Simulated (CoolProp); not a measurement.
R1123 at 374.31 K and 0.418 MPa is throttled through a valve to 0.233 MPa with no heat exchange. Each further row changes one setting.

Values from CoolProp's reference Helmholtz-energy equation of state, Akasaka 2020.

```
case                        temperature change (K)  final density (kg/m³)
--------------------------  ----------------------  ---------------------
as stated                                     -1.3                      ?
outlet pressure 0.0699 MPa                       ?                      ?
outlet pressure 0.303 MPa                        ?                      ?
```

What belongs in the gaps?


- as stated, final density (kg/m³): 6.24
- outlet pressure 0.0699 MPa, temperature change (K): -2.5
- outlet pressure 0.0699 MPa, final density (kg/m³): 1.86
- outlet pressure 0.303 MPa, temperature change (K): -0.8
- outlet pressure 0.303 MPa, final density (kg/m³): 8.13
